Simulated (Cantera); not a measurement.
Reactions in the system N-Nb-O

Source: NASA polynomial tables (part measured, part estimated), evaluated in Cantera. Values are per mole of reaction as written; species without (g) are pure solids or liquids, kept so even where they would boil at 1 bar. NbO: taken at fixed stoichiometry.

3 NbO₂(g) + N₂O(g) = 2 NO₂(g) + 3 NbO

```csv
T (K),ΔH° (kJ),ΔS° (J/K),ΔG° (kJ),log10 K,condensed phases
300,-672.1,-420.1,-546.1,95.08,NbO(s)
2175,-587.8,-344.1,160.7,-3.86,NbO(s)
2225,-328.2,-226.7,176.1,-4.13,NbO(l)
2275,-324.7,-225.1,187.4,-4.30,NbO(l)
2325,-321.1,-223.6,198.6,-4.46,NbO(l)
2375,-317.6,-222.0,209.8,-4.61,NbO(l)
2425,-314.0,-220.6,220.8,-4.76,NbO(l)
```

2 NO(g) + Nb = N₂O(g) + NbO

| T (K) | ΔH° (kJ) | ΔS° (J/K) | ΔG° (kJ) | log10 K | condensed phases |
|---|---|---|---|---|---|
| 300 | -520.6 | -191.9 | -463.0 | 80.62 | Nb(s), NbO(s) |
| 2175 | -500.2 | -175.7 | -118.1 | 2.84 | Nb(s), NbO(s) |
| 2225 | -414.1 | -136.7 | -109.9 | 2.58 | Nb(s), NbO(l) |
| 2275 | -413.3 | -136.4 | -103.1 | 2.37 | Nb(s), NbO(l) |
| 2325 | -412.6 | -136.1 | -96.2 | 2.16 | Nb(s), NbO(l) |
| 2375 | -411.9 | -135.8 | -89.4 | 1.97 | Nb(s), NbO(l) |
| 2425 | -411.2 | -135.5 | -82.7 | 1.78 | Nb(s), NbO(l) |

N₂O(g) + 3 Nb₂O₅ = 2 NO₂(g) + 6 NbO₂(g)

| T (K) | ΔH° (kJ) | ΔS° (J/K) | ΔG° (kJ) | log10 K | condensed phases |
|---|---|---|---|---|---|
| 300 | 4485.3 | 1485.1 | 4039.7 | -703.37 | Nb₂O₅(s) |
| 2175 | 3841.2 | 1013.8 | 1636.3 | -39.30 | Nb₂O₅(l) |
| 2225 | 3825.0 | 1006.4 | 1585.8 | -37.23 | Nb₂O₅(l) |
| 2275 | 3808.8 | 999.2 | 1535.6 | -35.26 | Nb₂O₅(l) |
| 2325 | 3792.7 | 992.2 | 1485.8 | -33.38 | Nb₂O₅(l) |
| 2375 | 3776.5 | 985.3 | 1436.4 | -31.59 | Nb₂O₅(l) |
| 2425 | 3760.3 | 978.6 | 1387.3 | -29.88 | Nb₂O₅(l) |
